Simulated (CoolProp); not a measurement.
The fluid at 298.15 K and 0.0196 MPa is throttled through a valve to 0.0121 MPa with no heat exchange. The same conditions are run with several fluids, on thermodynamics alone (safety and materials aside).

Computed with CoolProp (reference Helmholtz-energy equation of state of each fluid (isohexane: Lemmon 2006; isopentane: Lemmon 2006; c-C4F8 (RC318): Platzer 1990; methane: Setzmann 1991; sulfur hexafluoride: Guder 2009)). The equations of Platzer and Polt are older, rougher fits.

| fluid | temperature change (K) | final density (kg/m³) |
|---|---|---|
| isohexane | [?] | [?] |
| isopentane | [?] | [?] |
| c-C4F8 (RC318) | -0.1 | [?] |
| methane | -0.0 | [?] |
| sulfur hexafluoride | -0.1 | [?] |

### Question
What belongs in the gaps?

### Answer

- isohexane, temperature change (K): -0.3
- isohexane, final density (kg/m³): 0.425
- isopentane, temperature change (K): -0.2
- isopentane, final density (kg/m³): 0.354
- c-C4F8 (RC318), final density (kg/m³): 0.980
- methane, final density (kg/m³): 0.0783
- sulfur hexafluoride, final density (kg/m³): 0.714
